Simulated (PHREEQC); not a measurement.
Part of a PHREEQC output (ion-association model, phreeqc.dat) (species under 1e-09 mol/kgw left out):

```
Initial solution 1.

-----------------------------Solution composition------------------------------

	Elements           Molality       Moles

	K                 2.420e-02   2.420e-02
	S(6)              4.100e-03   4.100e-03

----------------------------Description of solution----------------------------

                                       pH  =  12.128      Charge balance
                                       pe  =   4.000
    Specific Conductance (µS/cm,  25°C)  = 4908
                        Density (g/cm³)  =   0.99843
                               Volume (L)  =   1.00319
                        Activity of water  =   0.999
                 Ionic strength (mol/kgw)  =   2.763e-02
                       Mass of water (kg)  =   1.000e+00
                 Total alkalinity (eq/kg)  =   1.600e-02
                       Temperature (°C)  =  25.00
                  Electrical balance (eq)  =  -3.036e-17
 Percent error, 100*(Cat-|An|)/(Cat+|An|)  =  -0.00
                               Iterations  =   6
                                  Total H  = 1.110284e+02
                                  Total O  = 5.553862e+01

----------------------------Distribution of species----------------------------

                                               Log       Log       Log    mole V
   Species          Molality    Activity  Molality  Activity     Gamma  cm³/mol

   OH-             1.600e-02   1.358e-02    -1.796    -1.867    -0.071     -3.95
   H2O             5.551e+01   9.993e-01     1.744    -0.000     0.000     18.07
K             2.420e-02
   K+              2.386e-02   2.028e-02    -1.622    -1.693    -0.071      9.12
   KSO4-           3.367e-04   2.896e-04    -3.473    -3.538    -0.065     34.23
S(6)          4.100e-03
   SO4-2           3.763e-03   2.033e-03    -2.424    -2.692    -0.267     15.02
   KSO4-           3.367e-04   2.896e-04    -3.473    -3.538    -0.065     34.23

------------------------------Saturation indices-------------------------------

  Phase               SI** log IAP   log K(298 K,   1 atm)

  H2(g)           -32.30    -35.41   -3.10  H2
  H2O(g)           -1.50     -0.00    1.50  H2O
  O2(g)           -18.68    -21.57   -2.89  O2

**For a gas, SI = log10(fugacity). Fugacity = pressure * phi / 1 atm.
  For ideal gases, phi = 1.
```

### Question
What share of the S does its main species hold, and what mean charge does dissolved S carry?

### Answer
SO4-2 holds 92 % of the S; over all its species the charge per S is -1.92.

Precipitation was switched off in this run. Species that the database lacks are ignored. Rows of some solids may be left out of the saturation table. The pe isn't typed and stays at its default of 4, so the indices of metals, sulfur and redox gases mean little.
